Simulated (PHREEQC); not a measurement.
# Brine: speciation

Dissolve 0.87 mol NaCl and 0.019 mol H3BO3 per kg of water at 31 °C. Closed to the air; pH follows from the charge balance.

Computed with PHREEQC (Pitzer model, pitzer.dat).

Each row changes one thing in this solution. This is a speciation only: nothing precipitates in the calculation.

| case | pH | ionic strength (mol/kgw) | B(OH)4- (mol/kgw) | B3O3(OH)4- (mol/kgw) | SI of Boric_acid,s (B(OH)3) |
|---|---|---|---|---|---|
| as made | 5.30 | 0.870 | 5.34e-6 | 1.41e-7 | -1.70 |
| H3BO3 from 0.019 to 0.19 mol/kgw | 4.50 | 0.870 | 8.71e-6 | 2.49e-5 | -0.70 |
| 0.66 mol/kgw KCl added | 5.27 | 1.53 | 5.20e-6 | [?] | -1.72 |
| H3BO3 from 0.019 to 0.0038 mol/kgw | 5.66 | 0.870 | 2.41e-6 | 2.53e-9 | -2.40 |
| NaCl left out | 5.47 | 3.35e-6 | 3.28e-6 | [?] | -1.69 |

Problem. Complete the blanks.

Solution. 
- 0.66 mol/kgw KCl added, B3O3(OH)4- (mol/kgw): 1.14e-7
- NaCl left out, B3O3(OH)4- (mol/kgw): 6.14e-8

In brines, pH and single-ion activities rest on the MacInnes convention.
